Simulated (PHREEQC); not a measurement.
Predominance of Ag at 40 °C: total Ag 3e-06 mol/kgw, in an inert sodium salt; pH is set by adding NaOH or an inert acid, and the ionic strength runs from 0.0010 to 0.45 mol/kgw over the map. No CO2 enters from the air. The second axis is pe, inside the stability field of water, with full redox equilibrium. Only these solids could form: Ag2O, AgMetal.  Each point names the form that holds most of the Ag.

Model: ion-association model, wateq4f.dat, run in PHREEQC.

Which form predominates at each of these points? (1) pH 6, pe 2 (Eh 0.12 V); (2) pH 2, pe 15.5 (Eh 0.96 V); (3) pH 11, pe 2 (Eh 0.12 V); (4) pH 2, pe 12.5 (Eh 0.78 V).

(1) AgMetal (solid); (2) Ag+; (3) AgMetal (solid); (4) Ag+.

Phases and species missing from the database can't appear, and slow reactions may keep a real system off this map. Constants without temperature data keep their 25 °C values here.
